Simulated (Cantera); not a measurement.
Feed: 1 mol c-C4F8, 0.18 mol CH4, 0.044 mol H2, held at 0.180 bar.

These are equilibrium values from Cantera (NASA tables, ideal gas, pure condensed phases), not measurements of a reactor. Candidate condensed phases: C, C6H6, C7H8, C8H18; 95 gas species. The feed counts by its element totals alone. The tables' values for C2F4 are old estimates; treat these amounts as uncertain. Gases not in the tables: C2F6 and larger saturated fluorocarbons. Equilibrium is a limit: real reactors are often held back by kinetics, nucleation or transport. All values below are at 2375 K.

Base state: CF4 0.424, HF 0.257, CF2 0.231, F 0.0670, CF3 0.0197, CF 0.00146, C2F4 3.50e-5, C2F2 1.38e-5 (mole fractions); condensed: C(graphite).

What changes in the equilibrium state with this change: H2 from 0.044 to 1.3 mol?


```csv
species,before,after
HF,0.257,0.659
CF4,0.424,0.145
CF2,0.231,0.135
CF3,0.0197,0.00879
F,0.0670,0.0513
H,6.28e-6,2.11e-5
C2F4,3.50e-5,1.20e-5
C2F2,1.38e-5,8.08e-6
CHF3,1.16e-5,1.74e-5
CF,0.00146,0.00112
"C(graphite), mol",2.05,2.72
```
